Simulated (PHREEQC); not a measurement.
PHREEQC input (ion-association model, phreeqc.dat):

```
SOLUTION 1
  temp 25
  units mol/kgw
  pH 7 charge
  N(5) 0.22
  S(6) 0.02173
  K 0.00146
  Cu(2) 0.021
END
```

Output (species under 1e-08 mol/kgw left out):

```
Initial solution 1.

-----------------------------Solution composition------------------------------

	Elements           Molality       Moles

	Cu(2)             2.100e-02   2.100e-02
	K                 1.460e-03   1.460e-03
	N(5)              2.200e-01   2.200e-01
	S(6)              2.173e-02   2.173e-02

----------------------------Description of solution----------------------------

                                       pH  =   0.798      Charge balance
                                       pe  =   4.000
    Specific Conductance (µS/cm,  25°C)  = 68634
                        Density (g/cm³)  =   1.00743
                               Volume (L)  =   1.00984
                        Activity of water  =   0.992
                 Ionic strength (mol/kgw)  =   2.672e-01
                       Mass of water (kg)  =   1.000e+00
                 Total alkalinity (eq/kg)  =  -2.200e-01
                       Temperature (°C)  =  25.00
                  Electrical balance (eq)  =   5.666e-14
 Percent error, 100*(Cat-|An|)/(Cat+|An|)  =   0.00
                               Iterations  =   9
                                  Total H  = 1.112324e+02
                                  Total O  = 5.625314e+01

----------------------------Distribution of species----------------------------

                                               Log       Log       Log    mole V
   Species          Molality    Activity  Molality  Activity     Gamma  cm³/mol

   H+              2.024e-01   1.592e-01    -0.694    -0.798    -0.104      0.00
   H2O             5.551e+01   9.921e-01     1.744    -0.003     0.000     18.07
Cu(2)         2.100e-02
   Cu+2            2.003e-02   6.018e-03    -1.698    -2.221    -0.522    -25.67
   CuSO4           9.657e-04   1.027e-03    -3.015    -2.988     0.027     13.09
K             1.460e-03
   K+              1.452e-03   1.001e-03    -2.838    -2.999    -0.161      9.40
   KSO4-           8.072e-06   5.881e-06    -5.093    -5.231    -0.138     34.56
N(5)          2.200e-01
   NO3-            2.200e-01   1.472e-01    -0.658    -0.832    -0.175     29.97
S(6)          2.173e-02
   HSO4-           1.757e-02   1.294e-02    -1.755    -1.888    -0.133     40.71
   SO4-2           3.185e-03   8.358e-04    -2.497    -3.078    -0.581     16.34
   CuSO4           9.657e-04   1.027e-03    -3.015    -2.988     0.027     13.09
   KSO4-           8.072e-06   5.881e-06    -5.093    -5.231    -0.138     34.56

------------------------------Saturation indices-------------------------------

  Phase               SI** log IAP   log K(298 K,   1 atm)

  H2(g)            -9.64    -12.75   -3.10  H2
  H2O(g)           -1.51     -0.00    1.50  H2O
  O2(g)           -64.00    -66.89   -2.89  O2

**For a gas, SI = log10(fugacity). Fugacity = pressure * phi / 1 atm.
  For ideal gases, phi = 1.
```

Precipitation was switched off in this run. Species that the database lacks are ignored. Rows of some solids may be left out of the saturation table. The pe isn't typed and stays at its default of 4, so the indices of metals, sulfur and redox gases mean little.
